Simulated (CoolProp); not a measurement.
The fluid at 293.15 K and 1.88 MPa (liquid) is heated at constant pressure to 392.2 K. The same conditions are run with several fluids, on thermodynamics alone (safety and materials aside).

Values from CoolProp's reference Helmholtz-energy equation of state of each fluid (trans-2-butene: Lemmon 2005; dimethyl ether: Wu 2011; diethyl ether: Thol 2014; dodecamethylpentasiloxane (MD3M): Thol 2019; R141b: Lemmon 2006).

Task: Rank trans-2-butene, dimethyl ether, diethyl ether, dodecamethylpentasiloxane (MD3M), R141b by heat (kJ/kg), highest first.

Result: dimethyl ether (548), trans-2-butene (511), diethyl ether (248), dodecamethylpentasiloxane (MD3M) (179), R141b (122)

```
fluid                             final phase  final density (kg/m³)
--------------------------------  -----------  ---------------------
trans-2-butene                            gas                   44.9
dimethyl ether                            gas                   31.2
diethyl ether                          liquid                    583
dodecamethylpentasiloxane (MD3M)       liquid                    782
R141b                                  liquid                   1030
```
